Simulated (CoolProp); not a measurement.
A simple Rankine cycle with isopentane: condensing at 320.15 K, boiler at 1.35 MPa, turbine inlet 419.9 K, turbine efficiency 0.8, pump efficiency 0.7, no recuperator. Each further row changes one setting.

The numbers come from the reference Helmholtz-energy equation of state, Lemmon 2006 in CoolProp. It is a short technical equation, of lower accuracy than the large ones.

```tsv
case	thermal efficiency (%)	net work (kJ/kg)	heat in (kJ/kg)	turbine exit temperature (K)	volume ratio over the turbine
as stated	12.3	[?]	494	374.7	7.97
turbine inlet 439.9 K	12.0	[?]	[?]	396.6	7.69
condensing temperature 312.15 K	13.4	68.5	[?]	370.2	10.2
boiler pressure 0.945 MPa	10.4	52.8	508	385.5	[?]
turbine efficiency 0.7	[?]	52.7	494	378.6	8.07
```

What belongs in the gaps?


- as stated, net work (kJ/kg): 60.6
- turbine inlet 439.9 K, net work (kJ/kg): 65.5
- turbine inlet 439.9 K, heat in (kJ/kg): 545
- condensing temperature 312.15 K, heat in (kJ/kg): 513
- boiler pressure 0.945 MPa, volume ratio over the turbine: 5.22
- turbine efficiency 0.7, thermal efficiency (%): 10.7
